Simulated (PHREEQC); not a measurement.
PHREEQC input (ion-association model, phreeqc.dat):

```
SOLUTION 1
  temp 85
  units mol/kgw
  pH 7 charge
  K 0.271
  C(4) 0.0302
END
```

Output (species under 1e-12 mol/kgw left out):

```
Initial solution 1.

-----------------------------Solution composition------------------------------

	Elements           Molality       Moles

	C(4)              3.020e-02   3.020e-02
	K                 2.710e-01   2.710e-01

----------------------------Description of solution----------------------------

                                       pH  =  11.630      Charge balance
                                       pe  =   4.000
    Specific Conductance (µS/cm,  85°C)  = 126839
                        Density (g/cm³)  =   0.98233
                               Volume (L)  =   1.03427
                        Activity of water  =   0.991
                 Ionic strength (mol/kgw)  =   3.009e-01
                       Mass of water (kg)  =   1.000e+00
                 Total alkalinity (eq/kg)  =   2.710e-01
                       Total CO2 (mol/kg)  =   3.020e-02
                       Temperature (°C)  =  85.00
                  Electrical balance (eq)  =  -9.879e-12
 Percent error, 100*(Cat-|An|)/(Cat+|An|)  =  -0.00
                               Iterations  =   9
                                  Total H  = 1.112237e+02
                                  Total O  = 5.580773e+01

----------------------------Distribution of species----------------------------

                                               Log       Log       Log    mole V
   Species          Molality    Activity  Molality  Activity     Gamma  cm³/mol

   OH-             2.109e-01   1.355e-01    -0.676    -0.868    -0.192     -3.71
   H+              3.077e-12   2.342e-12   -11.512   -11.630    -0.119      0.00
   H2O             5.551e+01   9.913e-01     1.744    -0.004     0.000     18.60
C(4)          3.020e-02
   CO3-2           2.988e-02   6.963e-03    -1.525    -2.157    -0.633     -7.38
   HCO3-           3.158e-04   2.194e-04    -3.501    -3.659    -0.158     26.70
   CO2             1.100e-09   1.179e-09    -8.958    -8.928     0.030     37.74
K             2.710e-01
   K+              2.710e-01   1.760e-01    -0.567    -0.755    -0.188     10.54
O(0)          1.805e-07
   O2              9.025e-08   9.673e-08    -7.045    -7.014     0.030     33.36

------------------------------Saturation indices-------------------------------

  Phase               SI** log IAP   log K(358 K,   1 atm)

  CO2(g)           -7.01     -8.93   -1.92  CO2
  H2(g)           -31.50    -34.63   -3.12  H2
  H2O(g)           -0.25     -0.00    0.25  H2O
  O2(g)            -3.90     -7.01   -3.11  O2

**For a gas, SI = log10(fugacity). Fugacity = pressure * phi / 1 atm.
  For ideal gases, phi = 1.
```

This is a speciation only: nothing precipitates in the calculation. Constants without temperature data keep their 25 °C values here. Rows of some solids may be left out of the saturation table. The pe isn't typed and stays at its default of 4, so the indices of metals, sulfur and redox gases mean little. Solids whose constants lack an enthalpy keep their 25 °C log K in the table.
